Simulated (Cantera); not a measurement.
Mixture: C2H4 : O2 : N2 = 1 : 2.14 : 9.64 (molar parts), at 760 Torr, adiabatic and at constant volume. Ignition delay is the time to a rise of 400 K.

Detailed kinetics in Cantera: GRI-Mech 3.0 (53 species, 325 reactions). GRI-Mech 3.0 was tuned for natural gas; its chemistry of ethylene as a main component is partial and can be far from experiment. Where the delays flatten at high temperature, the 400 K rule measures the pace of heat release, not the induction time.

Q: What does this change do: 0.43 parts H2O added?

A: 
```json
[
 {"quantity": "delay at 1150 K", "before": "1.98 ms", "after": "1.85 ms"},
 {"quantity": "delay at 1350 K", "before": "69.4 µs", "after": "66.1 µs"},
 {"quantity": "delay at 1550 K", "before": "24.5 µs", "after": "23.7 µs"},
 {"quantity": "delay at 1750 K", "before": "12.8 µs", "after": "12.4 µs"},
 {"quantity": "delay at 1950 K", "before": "7.83 µs", "after": "7.58 µs"},
 {"quantity": "apparent activation energy between 1850 and 2050 K", "before": "71 kJ/mol", "after": "72 kJ/mol"}
]
```

Q: What does this change do: pressure from 760 Torr to 11300 Torr?

A: 
```csv
quantity,before,after
delay at 1150 K,1.98 ms,3.42 ms
delay at 1350 K,69.4 µs,40.8 µs
delay at 1550 K,24.5 µs,2.99 µs
delay at 1750 K,12.8 µs,1.11 µs
delay at 1950 K,7.83 µs,0.615 µs
apparent activation energy between 1850 and 2050 K,71 kJ/mol,80 kJ/mol
```
The pressure lies above the range GRI-Mech 3.0 was tuned for (to about 10 atm).
